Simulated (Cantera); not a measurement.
Source: NASA polynomial tables (part measured, part estimated), evaluated in Cantera. Values are per mole of reaction as written; species without (g) are pure solids or liquids, kept so even where they would boil at 1 bar.

NF3(g) + AlN → AlF3(g) + N2(g)

| T (K) | ΔH° (kJ) | ΔS° (J/K) | ΔG° (kJ) | log10 K |
|---|---|---|---|---|
| 300 | -759.6 | 187.4 | -815.8 | 142.05 |
| 1223 | -770.1 | 175.2 | -984.4 | 42.04 |
| 1323 | -771.8 | 173.9 | -1001.8 | 39.55 |
| 1423 | -773.6 | 172.6 | -1019.1 | 37.41 |
| 1523 | -775.4 | 171.3 | -1036.3 | 35.54 |
| 1623 | … | … | … | … |
| 1723 | -779.1 | 169.1 | -1070.4 | 32.45 |
| 1823 | … | … | … | … |
| 1923 | -782.8 | 167.0 | -1104.0 | 29.99 |
| 2023 | … | … | … | … |
| 2123 | -786.6 | 165.1 | -1137.2 | 27.98 |
| 2223 | -788.6 | 164.2 | -1153.7 | 27.11 |

Complete the blanks.


- 1623, ΔH° (kJ): -777.2
- 1623, ΔS° (J/K): 170.2
- 1623, ΔG° (kJ): -1053.4
- 1623, log10 K: 33.90
- 1823, ΔH° (kJ): -780.9
- 1823, ΔS° (J/K): 168.0
- 1823, ΔG° (kJ): -1087.2
- 1823, log10 K: 31.15
- 2023, ΔH° (kJ): -784.7
- 2023, ΔS° (J/K): 166.0
- 2023, ΔG° (kJ): -1120.6
- 2023, log10 K: 28.93
